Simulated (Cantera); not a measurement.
A closed system holds: 1 mol CCl₄, 0.04 mol CH₄, held at 1325 K and 7.50 Torr.

Equilibrium computed with Cantera from the NASA thermochemical tables; the gas is ideal and each condensed phase is pure. Candidate condensed phases: C, C₆H₆, C₇H₈, C₈H₁₈; 91 gas species. Equilibrium is a limit: real reactors are often held back by kinetics, nucleation or transport.

Base state: Cl₂ 0.791, Cl 0.137, HCl 0.0716 (mole fractions); condensed: C(graphite).

What changes in the equilibrium state with this change: CH₄ from 0.04 to 0.082 mol?


```
species           before  after
----------------  ------  -----
Cl₂                0.791  0.727
HCl               0.0716  0.142
Cl                 0.137  0.132
C(graphite), mol    1.04   1.08
```

What changes in the equilibrium state with this change: CCl₄ replaced by CHF₃?


```csv
species,before,after
HF,0,0.716
CF₄,0,0.284
CF₂,0,1.17e-5
Cl₂,0.791,0
Cl,0.137,0
HCl,0.0716,0
"C(graphite), mol",1.04,0.580
```
Gases not in the tables: C₂F₆ and larger saturated fluorocarbons.
